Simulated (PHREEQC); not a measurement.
PHREEQC input (ion-association model, phreeqc.dat):

```
SOLUTION 1
  temp 25
  pressure 50
  units mol/kgw
  pH 7 charge
  Cl 0.176
  Zn 0.013
  K 0.15
  S(6) 0.15
  Mn(2) 0.15
END
```

Output (species under 1e-08 mol/kgw left out):

```
Initial solution 1.

-----------------------------Solution composition------------------------------

	Elements           Molality       Moles

	Cl                1.760e-01   1.760e-01
	K                 1.500e-01   1.500e-01
	Mn(2)             1.500e-01   1.500e-01
	S(6)              1.500e-01   1.500e-01
	Zn                1.300e-02   1.300e-02

----------------------------Description of solution----------------------------

                                       pH  =   5.841      Charge balance
                                       pe  =   4.000
    Specific Conductance (µS/cm,  25°C)  = 27154
                        Density (g/cm³)  =   1.02887
                               Volume (L)  =   1.00655
                        Activity of water  =   0.991
                 Ionic strength (mol/kgw)  =   5.032e-01
                       Mass of water (kg)  =   1.000e+00
                 Total alkalinity (eq/kg)  =  -6.283e-14
                       Temperature (°C)  =  25.00
                           Pressure (atm)  = 50.00
                  Electrical balance (eq)  =  -4.721e-10
 Percent error, 100*(Cat-|An|)/(Cat+|An|)  =  -0.00
                               Iterations  =   7
                                  Total H  = 1.110124e+02
                                  Total O  = 5.610622e+01

----------------------------Distribution of species----------------------------

                                               Log       Log       Log    mole V
   Species          Molality    Activity  Molality  Activity     Gamma  cm³/mol

   H+              1.887e-06   1.443e-06    -5.724    -5.841    -0.117      0.00
   OH-             1.145e-08   7.244e-09    -7.941    -8.140    -0.199     -2.75
   H2O             5.551e+01   9.906e-01     1.744    -0.004     0.000     18.03
Cl            1.760e-01
   Cl-             1.611e-01   1.048e-01    -0.793    -0.980    -0.187     18.71
   MnCl+           1.349e-02   9.186e-03    -1.870    -2.037    -0.167     -2.54
   ZnCl+           5.798e-04   3.771e-04    -3.237    -3.424    -0.187    -15.14
   MnCl2           3.254e-04   3.654e-04    -3.488    -3.437     0.050     85.89
   ZnCl2           3.025e-05   3.397e-05    -4.519    -4.469     0.050    102.02
   MnCl3-          1.743e-05   1.187e-05    -4.759    -4.925    -0.167     45.32
   ZnCl3-          7.611e-06   4.950e-06    -5.119    -5.305    -0.187     13.42
   ZnOHCl          2.853e-06   3.204e-06    -5.545    -5.494     0.050     (0)
   ZnCl4-2         9.556e-07   2.058e-07    -6.020    -6.687    -0.667    148.72
K             1.500e-01
   K+              1.362e-01   8.767e-02    -0.866    -1.057    -0.191      9.72
   KSO4-           1.382e-02   9.563e-03    -1.860    -2.019    -0.160     34.64
Mn(2)         1.500e-01
   Mn+2            8.524e-02   2.131e-02    -1.069    -1.671    -0.602    -16.28
   MnSO4           5.094e-02   5.719e-02    -1.293    -1.243     0.050     22.71
   MnCl+           1.349e-02   9.186e-03    -1.870    -2.037    -0.167     -2.54
   MnCl2           3.254e-04   3.654e-04    -3.488    -3.437     0.050     85.89
   MnCl3-          1.743e-05   1.187e-05    -4.759    -4.925    -0.167     45.32
   MnOH+           5.540e-07   3.774e-07    -6.257    -6.423    -0.167     (0)
S(6)          1.500e-01
   SO4-2           7.674e-02   1.578e-02    -1.115    -1.802    -0.687     16.81
   MnSO4           5.094e-02   5.719e-02    -1.293    -1.243     0.050     22.71
   KSO4-           1.382e-02   9.563e-03    -1.860    -2.019    -0.160     34.64
   ZnSO4           4.076e-03   4.577e-03    -2.390    -2.339     0.050     21.71
   Zn(SO4)2-2      2.216e-03   6.429e-04    -2.655    -3.192    -0.537     -6.87
   HSO4-           2.875e-06   2.110e-06    -5.541    -5.676    -0.134     40.76
Zn            1.300e-02
   Zn+2            6.085e-03   1.311e-03    -2.216    -2.883    -0.667    -23.76
   ZnSO4           4.076e-03   4.577e-03    -2.390    -2.339     0.050     21.71
   Zn(SO4)2-2      2.216e-03   6.429e-04    -2.655    -3.192    -0.537     -6.87
   ZnCl+           5.798e-04   3.771e-04    -3.237    -3.424    -0.187    -15.14
   ZnCl2           3.025e-05   3.397e-05    -4.519    -4.469     0.050    102.02
   ZnCl3-          7.611e-06   4.950e-06    -5.119    -5.305    -0.187     13.42
   ZnOHCl          2.853e-06   3.204e-06    -5.545    -5.494     0.050     (0)
   ZnOH+           1.329e-06   9.753e-07    -5.877    -6.011    -0.134     (0)
   ZnCl4-2         9.556e-07   2.058e-07    -6.020    -6.687    -0.667    148.72

------------------------------Saturation indices-------------------------------

  Phase               SI** log IAP   log K(298 K,  50 atm)

  H2(g)           -19.73    -22.86   -3.13  H2
  H2O(g)           -1.49     -0.00    1.49  H2O
  Hausmannite     -11.31     49.70   61.01  Mn3O4
  Manganite        -5.48     19.84   25.32  MnOOH
  O2(g)           -43.80    -46.72   -2.92  O2
  Pyrochroite      -5.18     10.00   15.18  Mn(OH)2
  Pyrolusite      -11.67     29.68   41.35  MnO2:H2O
  Sylvite          -2.94     -2.04    0.91  KCl
  Zn(OH)2(e)       -2.70      8.79   11.49  Zn(OH)2

**For a gas, SI = log10(fugacity). Fugacity = pressure * phi / 1 atm.
  For ideal gases, phi = 1.
```

No solid was allowed to form. Under pressure, the constants of complexes without a molar volume in the database are unreliable. Rows of some solids may be left out of the saturation table. The pe isn't typed and stays at its default of 4, so the indices of metals, sulfur and redox gases mean little. The printed conductance leaves out ions that have no diffusion coefficient in the database. Solids without a molar volume get a wrong pressure term in the table.
